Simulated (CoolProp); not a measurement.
The fluid at 355.19 K and 0.648 MPa (stagnation) flows isentropically through a choked orifice. The same conditions are run with several fluids, on thermodynamics alone (safety and materials aside).

Model: reference Helmholtz-energy equation of state of each fluid (R1234yf: Lemmon 2022; R143a: Lemmon and Jacobsen 2000; isobutene: Lemmon 2005; methane: Setzmann 1991; carbonyl sulfide: Lemmon 2006), in CoolProp.

```json
[
 {"fluid": "R1234yf", "throat to inlet pressure ratio": "0.597", "mass flux (kg/(m² s))": "2580", "throat temperature (K)": "340.1"},
 {"fluid": "R143a", "throat to inlet pressure ratio": "0.588", "mass flux (kg/(m² s))": "2220", "throat temperature (K)": "335.9"},
 {"fluid": "isobutene", "throat to inlet pressure ratio": "0.597", "mass flux (kg/(m² s))": "1830", "throat temperature (K)": "338.0"},
 {"fluid": "methane", "throat to inlet pressure ratio": "0.545", "mass flux (kg/(m² s))": "1010", "throat temperature (K)": "309.8"},
 {"fluid": "carbonyl sulfide", "throat to inlet pressure ratio": "0.558", "mass flux (kg/(m² s))": "1950", "throat temperature (K)": "316.4"}
]
```
